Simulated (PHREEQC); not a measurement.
Part of a PHREEQC output (ion-association model, wateq4f.dat) (species under 1e-09 mol/kgw left out):

```
Initial solution 1.

-----------------------------Solution composition------------------------------

	Elements           Molality       Moles

	C(4)              3.180e-03   3.180e-03  Equilibrium with CO2(g)
	Cl                3.100e-02   3.100e-02
	N(-3)             4.800e-03   4.800e-03
	Na                3.100e-02   3.100e-02
	Se(4)             4.100e-04   4.100e-04

----------------------------Description of solution----------------------------

                                       pH  =   8.626      Charge balance
                                       pe  =   4.000
                        Activity of water  =   0.999
                 Ionic strength (mol/kgw)  =   3.531e-02
                       Mass of water (kg)  =   1.000e+00
                 Total alkalinity (eq/kg)  =   3.980e-03
                       Total CO2 (mol/kg)  =   3.180e-03
                       Temperature (°C)  =  25.00
                  Electrical balance (eq)  =   4.662e-18
 Percent error, 100*(Cat-|An|)/(Cat+|An|)  =   0.00
                               Iterations  =   6
                                  Total H  = 1.110340e+02
                                  Total O  = 5.551698e+01

----------------------------Distribution of species----------------------------

                                               Log       Log       Log    mole V
   Species          Molality    Activity  Molality  Activity     Gamma  cm³/mol

   OH-             5.066e-06   4.226e-06    -5.295    -5.374    -0.079     (0)
   H+              2.727e-09   2.366e-09    -8.564    -8.626    -0.062      0.00
   H2O             5.551e+01   9.988e-01     1.744    -0.001     0.000     18.07
C(4)          3.180e-03
   HCO3-           3.003e-03   2.545e-03    -2.523    -2.594    -0.072     (0)
   CO3-2           9.777e-05   5.043e-05    -4.010    -4.297    -0.288     (0)
   NaHCO3          3.701e-05   3.731e-05    -4.432    -4.428     0.004     (0)
   NaCO3-          2.889e-05   2.449e-05    -4.539    -4.611    -0.072     (0)
   CO2             1.344e-05   1.355e-05    -4.871    -4.868     0.004     (0)
Cl            3.100e-02
   Cl-             3.100e-02   2.589e-02    -1.509    -1.587    -0.078     (0)
N(-3)         4.800e-03
   NH4+            3.992e-03   3.356e-03    -2.399    -2.474    -0.075     (0)
   NH3             8.083e-04   8.083e-04    -3.092    -3.092     0.000     (0)
Na            3.100e-02
   Na+             3.093e-02   2.608e-02    -1.510    -1.584    -0.074     (0)
   NaHCO3          3.701e-05   3.731e-05    -4.432    -4.428     0.004     (0)
   NaCO3-          2.889e-05   2.449e-05    -4.539    -4.611    -0.072     (0)
Se(4)         4.100e-04
   SeO3-2          2.838e-04   1.419e-04    -3.547    -3.848    -0.301     (0)
   HSeO3-          1.262e-04   1.062e-04    -3.899    -3.974    -0.075     (0)

------------------------------Saturation indices-------------------------------

  Phase               SI** log IAP   log K(298 K,   1 atm)

  CO2(g)           -3.40     -4.87   -1.47  CO2
  H2(g)           -25.25    -28.40   -3.15  H2
  H2O(g)           -1.51     -0.00    1.51  H2O
  Halite           -4.75     -3.17    1.58  NaCl
  Nahcolite        -3.63     -4.18   -0.55  NaHCO3
  Natron           -6.16     -7.47   -1.31  Na2CO3:10H2O
  NH3(g)           -4.86     -3.09    1.77  NH3
  O2(g)           -32.68    -35.58   -2.89  O2
  SeO2            -12.72    -21.10   -8.38  SeO2
  Thermonatrite    -7.59     -7.47    0.12  Na2CO3:H2O
  Trona           -10.85    -11.64   -0.80  NaHCO3:Na2CO3:2H2O

**For a gas, SI = log10(fugacity). Fugacity = pressure * phi / 1 atm.
  For ideal gases, phi = 1.
```

Question: What share of the C does its main species hold, and what mean charge does dissolved C carry?

Answer: HCO3- holds 94 % of the C; over all its species the charge per C is -1.01.

Precipitation was switched off in this run. Rows of some solids may be left out of the saturation table. The pe isn't typed and stays at its default of 4, so the indices of metals, sulfur and redox gases mean little.
